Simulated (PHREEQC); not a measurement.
Predominance of As at 25 °C: total As 3e-05 mol/kgw, F 0.0013, in an inert sodium salt; pH is set by adding NaOH or an inert acid, and the ionic strength runs from 0.014 to 0.15 mol/kgw over the map. No CO2 enters from the air. The second axis is pe, inside the stability field of water, with full redox equilibrium. Solids allowed: Arsenolite, As_native. Others were left out.  Each point names the form that holds most of the As.

All values are PHREEQC results (ion-association model, wateq4f.dat), not measurements.

**Question.** Which form predominates at each of these points? (1) pH 1, pe 0 (Eh 0.00 V); (2) pH 6, pe 9 (Eh 0.53 V); (3) pH 13, pe -4 (Eh -0.24 V).

**Answer.** (1) As_native (solid); (2) H2AsO4-; (3) AsO4-3.

Phases and species missing from the database can't appear, and slow reactions may keep a real system off this map.
